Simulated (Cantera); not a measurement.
Reactions in the system H-N-Nb-O

Standard-state values (1 bar) from the NASA 1993 polynomials, evaluated with Cantera. Values are per mole of reaction as written; species without (g) are pure solids or liquids, kept so even where they would boil at 1 bar. NbO: taken at fixed stoichiometry.

2 NbO + 2 NH3(g) → 2 NO(g) + 3 H2(g) + 2 Nb

```
T (K)  ΔH° (kJ)  ΔS° (J/K)  ΔG° (kJ)  log10 K  condensed phases
-----  --------  ---------  --------  -------  ----------------
300      1113.8      409.1     991.1  -172.56     NbO(s), Nb(s)
2223      935.8      346.4     165.9    -3.90     NbO(l), Nb(s)
2298      934.0      345.6     139.9    -3.18     NbO(l), Nb(s)
2373      932.3      344.8     114.0    -2.51     NbO(l), Nb(s)
2448      930.8      344.2      88.2    -1.88     NbO(l), Nb(s)
2523      929.4      343.6      62.4    -1.29     NbO(l), Nb(s)
2598      928.1      343.1      36.7    -0.74     NbO(l), Nb(s)
2673      927.0      342.7      10.9    -0.21     NbO(l), Nb(s)
2748      926.1      342.4     -14.7     0.28     NbO(l), Nb(s)
2823      977.7      361.2     -41.8     0.77     NbO(l), Nb(l)
```
